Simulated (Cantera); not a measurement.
**Dilute partial oxidation**

An isothermal, constant-pressure homogeneous reactor starts with 0.367 % C₂H₆, 0.216 % O₂, 94.1 % N₂, 5.36 % H₂, at 1348 K and 10500 Torr.

Cantera simulation using GRI-Mech 3.0 (53 species, 325 reactions); the numbers are that mechanism's predictions, not measurements. GRI-Mech 3.0 stops at C3 and has no aromatics, soot or wall deposition, so with more carbon than oxygen in the feed, carbon stays in small species such as C2H2 where larger ones or solid carbon would form. The pressure lies above the range GRI-Mech 3.0 was tuned for (to about 10 atm).

| t (s) | x C₂H₆ | x O₂ | x NO | x OH | x C₂H₄ | x CO₂ |
|---|---|---|---|---|---|---|
| 2.00e-6 | 0.00367 | 0.00216 | <1e-12 | 1.30e-9 | 1.87e-7 | <1e-12 |
| 5.80e-6 | 0.00366 | 0.00216 | <1e-12 | 5.98e-9 | 3.73e-6 | 1.84e-11 |
| 1.68e-5 | 0.00361 | 0.00216 | <1e-12 | 2.65e-8 | 4.43e-5 | 3.16e-10 |
| 4.89e-5 | 0.00327 | 0.00212 | 1.13e-12 | 9.77e-8 | 0.000340 | 8.34e-9 |
| 0.000142 | 0.00207 | 0.00195 | 1.21e-11 | 1.23e-7 | 0.00130 | 1.19e-7 |
| 0.000411 | 0.000399 | 0.00136 | 9.91e-11 | 1.13e-7 | 0.00219 | 1.76e-6 |
| 0.00119 | 5.33e-5 | 0.000599 | 2.69e-10 | 2.87e-8 | 0.00161 | 8.16e-6 |
| 0.00346 | 3.14e-5 | 0.000222 | 3.34e-10 | 5.70e-9 | 0.00119 | 1.55e-5 |
| 0.0101 | 2.31e-5 | 6.91e-5 | 3.43e-10 | 1.37e-9 | 0.001000 | 2.10e-5 |
| 0.0292 | 1.84e-5 | 1.45e-5 | 2.80e-10 | 5.24e-10 | 0.000905 | 2.39e-5 |
| 0.0846 | 1.57e-5 | 8.18e-7 | 1.25e-10 | 3.59e-10 | 0.000833 | 2.50e-5 |
| 0.246 | 1.31e-5 | 8.67e-10 | 1.09e-11 | 3.10e-10 | 0.000721 | 2.59e-5 |
| 0.713 | 8.79e-6 | <1e-12 | <1e-12 | 2.43e-10 | 0.000513 | 2.77e-5 |
| 2.07 | 4.04e-6 | <1e-12 | <1e-12 | 1.75e-10 | 0.000250 | 3.08e-5 |
| 6.00 | 1.53e-6 | <1e-12 | <1e-12 | 1.39e-10 | 8.06e-5 | 3.50e-5 |
x: mole fraction; the columns are a selection and need not sum to one.

Equilibrium at this temperature and pressure: C₂H₆ 1.35e-7, O₂ <1e-12, NO <1e-12, OH <1e-12, C₂H₄ 5.15e-6, CO₂ 1.01e-7 (gas phase only).
